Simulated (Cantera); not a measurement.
Source: NASA polynomial tables (part measured, part estimated), evaluated in Cantera. Values are per mole of reaction as written; species without (g) are pure solids or liquids, kept so even where they would boil at 1 bar. VN, VO: taken at fixed stoichiometry.

3 H₂(g) + 2 VN + 2 V₂O₃ ⇌ 2 NH₃(g) + 6 VO

```json
[
 {"T (K)": "423", "ΔH° (kJ)": "185.2", "ΔS° (J/K)": "-54.4", "ΔG° (kJ)": "208.2", "log10 K": "-25.71"},
 {"T (K)": "498", "ΔH° (kJ)": "(withheld)", "ΔS° (J/K)": "(withheld)", "ΔG° (kJ)": "(withheld)", "log10 K": "(withheld)"},
 {"T (K)": "573", "ΔH° (kJ)": "180.3", "ΔS° (J/K)": "-64.5", "ΔG° (kJ)": "217.2", "log10 K": "-19.80"},
 {"T (K)": "648", "ΔH° (kJ)": "178.3", "ΔS° (J/K)": "-67.7", "ΔG° (kJ)": "222.2", "log10 K": "-17.91"},
 {"T (K)": "723", "ΔH° (kJ)": "(withheld)", "ΔS° (J/K)": "(withheld)", "ΔG° (kJ)": "(withheld)", "log10 K": "(withheld)"},
 {"T (K)": "798", "ΔH° (kJ)": "175.6", "ΔS° (J/K)": "-71.5", "ΔG° (kJ)": "232.7", "log10 K": "-15.23"},
 {"T (K)": "873", "ΔH° (kJ)": "174.9", "ΔS° (J/K)": "-72.3", "ΔG° (kJ)": "238.1", "log10 K": "-14.24"},
 {"T (K)": "948", "ΔH° (kJ)": "(withheld)", "ΔS° (J/K)": "(withheld)", "ΔG° (kJ)": "(withheld)", "log10 K": "(withheld)"},
 {"T (K)": "1023", "ΔH° (kJ)": "174.7", "ΔS° (J/K)": "-72.6", "ΔG° (kJ)": "248.9", "log10 K": "-12.71"},
 {"T (K)": "1098", "ΔH° (kJ)": "175.0", "ΔS° (J/K)": "-72.3", "ΔG° (kJ)": "254.4", "log10 K": "-12.10"},
 {"T (K)": "1173", "ΔH° (kJ)": "(withheld)", "ΔS° (J/K)": "(withheld)", "ΔG° (kJ)": "(withheld)", "log10 K": "(withheld)"}
]
```

**Question.** Some entries are withheld; supply them.

**Answer.** 
- 498, ΔH° (kJ): 182.6
- 498, ΔS° (J/K): -60.0
- 498, ΔG° (kJ): 212.5
- 498, log10 K: -22.29
- 723, ΔH° (kJ): 176.7
- 723, ΔS° (J/K): -70.0
- 723, ΔG° (kJ): 227.3
- 723, log10 K: -16.42
- 948, ΔH° (kJ): 174.6
- 948, ΔS° (J/K): -72.6
- 948, ΔG° (kJ): 243.5
- 948, log10 K: -13.42
- 1173, ΔH° (kJ): 175.6
- 1173, ΔS° (J/K): -71.7
- 1173, ΔG° (kJ): 259.8
- 1173, log10 K: -11.57
